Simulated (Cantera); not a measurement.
Predominance diagram of Al at 1675 K against the partial pressures of O2 and N2 (log10, bar). Cantera with NASA thermochemical tables; ideal gases at 1 bar, condensed phases pure. Candidates: Al(l), AlN(s), Al2O3(s). Only these pure phases compete in this equilibrium. 

Problem. Which phase is stable at these pairs, and which metal-bearing vapour leads over it? (-18.8, -7.1); (-20.4, -0.7); (-8.9, -8.6); (-5.6, -2.9); (-15.5, -5); (-18.8, -9.3); (-17.1, -1.4)

Solution. 
| log p(O2) | log p(N2) | phase | chief vapour | log p (bar) |
|---|---|---|---|---|
| -18.8 | -7.1 | Al2O3(s) | Al | -7.4 |
| -20.4 | -0.7 | AlN(s) | Al | -7.5 |
| -8.9 | -8.6 | Al2O3(s) | AlO | -13.8 |
| -5.6 | -2.9 | Al2O3(s) | AlO | -14.6 |
| -15.5 | -5 | Al2O3(s) | Al | -9.9 |
| -18.8 | -9.3 | Al2O3(s) | Al | -7.4 |
| -17.1 | -1.4 | Al2O3(s) | Al | -8.7 |
